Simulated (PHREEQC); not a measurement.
Make-up at 61 °C: 0.01 mol CaSO4, 0.008 mol Na2SO4, 0.12 mol NaCl and 0.06 mol KCl per kg of water. Closed to the air; pH follows from the charge balance.

Model: Pitzer model, pitzer.dat, run in PHREEQC.

Question: Give the saturation index SI = log(IAP/K) of Halite (NaCl), Syngenite (K2Ca(SO4)2:H2O), Glauberite (Na2Ca(SO4)2), Mirabilite (Na2SO4:10H2O), Gypsum (CaSO4:2H2O), Arcanite (K2SO4), Sylvite (KCl), before anything precipitates. Which could form?

Answer: Halite -3.54; Syngenite -3.40; Glauberite -3.86; Mirabilite -4.46; Gypsum -0.48; Arcanite -3.70; Sylvite -3.47. All of them are undersaturated.

At this temperature some constants are extrapolated from 25 °C, and those without enthalpy data are left unchanged.
